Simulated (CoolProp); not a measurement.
The fluid at 309.34 K and 0.0265 MPa expands adiabatically to 0.0022 MPa with isentropic efficiency 0.9. The same conditions are run with several fluids, on thermodynamics alone (safety and materials aside).

Model: reference Helmholtz-energy equation of state of each fluid (acetone: Lemmon 2006; R1234ze(E): Thol 2016; R115: Lemmon 2016; R125: Lemmon 2005), in CoolProp.

Task: Rank acetone, R1234ze(E), R115, R125 by work (kJ/kg), highest first.

Result: acetone (85.8), R1234ze(E) (45.4), R125 (42.9), R115 (33.9)

```
fluid       final temperature (K)                       final phase  final density (kg/m³)
----------  ---------------------  --------------------------------  ---------------------
acetone                     248.8  two-phase, vapour fraction 0.976                 0.0636
R1234ze(E)                  255.4                               gas                  0.118
R115                        260.3                               gas                  0.157
R125                        252.5                               gas                  0.126
```
